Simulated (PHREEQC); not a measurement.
0.13 g of hydrous ferric oxide (600 m²/g; 0.2 weak and 0.005 strong sites per Fe, Dzombak-Morel constants, diffuse double layer) in 1 kg of water with 0.01 mol/kgw of an inert sodium salt and 7e-06 mol/kgw Na2HAsO4, at 25 °C; the pH is set by adding NaOH or the inert anion's acid. Oxygen is held at 0.21 atm. The system is closed to CO2. Nothing may precipitate in this run.

Base run: PHREEQC, ion-association model, wateq4f.dat. Each further column changes one thing. The table gives surface charge σ (C/m²).

```csv
pH,base,background salt from 0.01 to 0.001 mol/kgw,oxide from 0.13 to 0.65 g/kgw,0.0003 mol/kgw NaAsO2 added
3,0.313,0.245,0.324,0.160
4.33,0.170,0.084,0.178,0.074
5.67,0.060,0.023,0.065,0.028
7,0.015,0.005,0.017,0.006
8.33,-0.004,-0.001,-0.003,-0.009
9.67,-0.032,-0.011,-0.030,-0.026
11,-0.100,-0.055,-0.100,-0.089
```

The oxide is taken as insoluble; below pH 4 it would dissolve.
